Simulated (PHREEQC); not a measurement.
PHREEQC input (ion-association model, wateq4f.dat):

```
SOLUTION 1
  temp 59
  units mol/kgw
  pH 7 charge
  Cl 0.137
  Cu(2) 0.043
  S(6) 0.00081
  Na 0.051
END
```

Output (species under 1e-08 mol/kgw left out):

```
Initial solution 1.

-----------------------------Solution composition------------------------------

	Elements           Molality       Moles

	Cl                1.370e-01   1.370e-01
	Cu(2)             4.300e-02   4.300e-02
	Na                5.100e-02   5.100e-02
	S(6)              8.100e-04   8.100e-04

----------------------------Description of solution----------------------------

                                       pH  =   2.901      Charge balance
                                       pe  =   4.000
                        Activity of water  =   0.996
                 Ionic strength (mol/kgw)  =   1.517e-01
                       Mass of water (kg)  =   1.000e+00
                 Total alkalinity (eq/kg)  =  -1.620e-03
                       Temperature (°C)  =  59.00
                  Electrical balance (eq)  =   3.749e-11
 Percent error, 100*(Cat-|An|)/(Cat+|An|)  =   0.00
                               Iterations  =   9
                                  Total H  = 1.110141e+02
                                  Total O  = 5.550946e+01

----------------------------Distribution of species----------------------------

                                               Log       Log       Log    mole V
   Species          Molality    Activity  Molality  Activity     Gamma  cm³/mol

   H+              1.572e-03   1.255e-03    -2.804    -2.901    -0.098      0.00
   H2O             5.551e+01   9.963e-01     1.744    -0.002     0.000     18.31
Cl            1.370e-01
   Cl-             1.220e-01   8.769e-02    -0.914    -1.057    -0.143     (0)
   CuCl+           1.372e-02   9.954e-03    -1.862    -2.002    -0.140     (0)
   CuCl2           6.296e-04   6.520e-04    -3.201    -3.186     0.015     (0)
   CuCl3-          4.803e-07   3.483e-07    -6.318    -6.458    -0.140     (0)
Cu(2)         4.300e-02
   Cu+2            2.835e-02   9.463e-03    -1.547    -2.024    -0.476     (0)
   CuCl+           1.372e-02   9.954e-03    -1.862    -2.002    -0.140     (0)
   CuCl2           6.296e-04   6.520e-04    -3.201    -3.186     0.015     (0)
   CuSO4           2.960e-04   3.065e-04    -3.529    -3.514     0.015     (0)
   CuCl3-          4.803e-07   3.483e-07    -6.318    -6.458    -0.140     (0)
   Cu2(OH)2+2      1.661e-07   5.113e-08    -6.780    -7.291    -0.512     (0)
   CuOH+           1.036e-07   7.513e-08    -6.985    -7.124    -0.140     (0)
Na            5.100e-02
   Na+             5.096e-02   3.794e-02    -1.293    -1.421    -0.128     (0)
   NaSO4-          3.950e-05   2.965e-05    -4.403    -4.528    -0.125     (0)
S(6)          8.100e-04
   SO4-2           4.256e-04   1.285e-04    -3.371    -3.891    -0.520     (0)
   CuSO4           2.960e-04   3.065e-04    -3.529    -3.514     0.015     (0)
   HSO4-           4.891e-05   3.594e-05    -4.311    -4.444    -0.134     (0)
   NaSO4-          3.950e-05   2.965e-05    -4.403    -4.528    -0.125     (0)

------------------------------Saturation indices-------------------------------

  Phase               SI** log IAP   log K(332 K,   1 atm)

  Antlerite        -6.65      1.64    8.29  Cu3(OH)4SO4
  Atacamite        -2.34      3.59    5.94  Cu2(OH)3Cl
  Brochantite      -9.93      5.41   15.34  Cu4(OH)6SO4
  Chalcanthite     -3.39     -5.92   -2.53  CuSO4:5H2O
  Cu(OH)2          -3.72      3.78    7.50  Cu(OH)2
  CuOCuSO4        -11.00     -2.14    8.86  CuO:CuSO4
  CuSO4            -7.56     -5.92    1.65  CuSO4
  H2(g)           -13.80    -17.08   -3.28  H2
  H2O(g)           -0.72     -0.00    0.72  H2O
  Halite           -4.13     -2.48    1.65  NaCl
  Langite          -8.41      5.41   13.82  Cu4(OH)6SO4:H2O
  Melanothallite   -6.94     -4.14    2.81  CuCl2
  Mirabilite       -7.06     -6.75    0.31  Na2SO4:10H2O
  O2(g)           -45.30    -48.36   -3.06  O2
  Tenorite         -2.70      3.78    6.48  CuO
  Thenardite       -6.51     -6.73   -0.22  Na2SO4

**For a gas, SI = log10(fugacity). Fugacity = pressure * phi / 1 atm.
  For ideal gases, phi = 1.
```

No solid was allowed to form. Species that the database lacks are ignored. At this temperature some constants are extrapolated from 25 °C, and those without enthalpy data are left unchanged. Rows of some solids may be left out of the saturation table. The pe isn't typed and stays at its default of 4, so the indices of metals, sulfur and redox gases mean little. Solids whose constants lack an enthalpy keep their 25 °C log K in the table.
